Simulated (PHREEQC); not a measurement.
Part of a PHREEQC output (ion-association model, phreeqc.dat) (species under 1e-09 mol/kgw left out):

```
Initial solution 1.

-----------------------------Solution composition------------------------------

	Elements           Molality       Moles

	Cl                4.000e-01   4.000e-01
	Cu(2)             2.000e-01   2.000e-01

----------------------------Description of solution----------------------------

                                       pH  =   4.254      Charge balance
                                       pe  =   4.000
    Specific Conductance (µS/cm,  15°C)  = 23027
                        Density (g/cm³)  =   1.02337
                               Volume (L)  =   1.00344
                        Activity of water  =   0.990
                 Ionic strength (mol/kgw)  =   5.433e-01
                       Mass of water (kg)  =   1.000e+00
                 Total alkalinity (eq/kg)  =   2.354e-14
                       Temperature (°C)  =  15.00
                  Electrical balance (eq)  =   2.810e-13
 Percent error, 100*(Cat-|An|)/(Cat+|An|)  =   0.00
                               Iterations  =   9
                                  Total H  = 1.110126e+02
                                  Total O  = 5.550629e+01

----------------------------Distribution of species----------------------------

                                               Log       Log       Log    mole V
   Species          Molality    Activity  Molality  Activity     Gamma  cm³/mol

   H+              7.294e-05   5.575e-05    -4.137    -4.254    -0.117      0.00
   H2O             5.551e+01   9.903e-01     1.744    -0.004     0.000     18.03
Cl            4.000e-01
   Cl-             3.708e-01   2.405e-01    -0.431    -0.619    -0.188     18.29
   CuCl+           2.578e-02   1.671e-02    -1.589    -1.777    -0.188      4.57
   CuCl2           1.703e-03   1.930e-03    -2.769    -2.714     0.054     17.53
   CuCl3-          2.115e-06   1.371e-06    -5.675    -5.863    -0.188     (0)
   CuCl4-2         6.095e-09   1.300e-09    -8.215    -8.886    -0.671     (0)
Cu(2)         2.000e-01
   Cu+2            1.724e-01   4.284e-02    -0.763    -1.368    -0.605    -25.45
   CuCl+           2.578e-02   1.671e-02    -1.589    -1.777    -0.188      4.57
   CuCl2           1.703e-03   1.930e-03    -2.769    -2.714     0.054     17.53
   Cu2(OH)2+2      3.035e-05   9.072e-06    -4.518    -5.042    -0.524     (0)
   CuOH+           1.174e-05   7.610e-06    -4.930    -5.119    -0.188     (0)
   CuCl3-          2.115e-06   1.371e-06    -5.675    -5.863    -0.188     (0)
   Cu(OH)2         2.492e-07   2.824e-07    -6.603    -6.549     0.054     (0)
   CuCl4-2         6.095e-09   1.300e-09    -8.215    -8.886    -0.671     (0)

------------------------------Saturation indices-------------------------------

  Phase               SI** log IAP   log K(288 K,   1 atm)

  H2(g)           -16.54    -19.61   -3.07  H2
  H2O(g)           -1.77     -0.00    1.77  H2O
  O2(g)           -53.69    -56.50   -2.81  O2

**For a gas, SI = log10(fugacity). Fugacity = pressure * phi / 1 atm.
  For ideal gases, phi = 1.
```

### Question
What share of the Cu does its main species hold, and what mean charge does dissolved Cu carry?

### Answer
Cu+2 holds 86 % of the Cu; over all its species the charge per Cu is 1.85.

Precipitation was switched off in this run. Rows of some solids may be left out of the saturation table. The pe isn't typed and stays at its default of 4, so the indices of metals, sulfur and redox gases mean little. The printed conductance leaves out ions that have no diffusion coefficient in the database. Solids whose constants lack an enthalpy keep their 25 °C log K in the table.
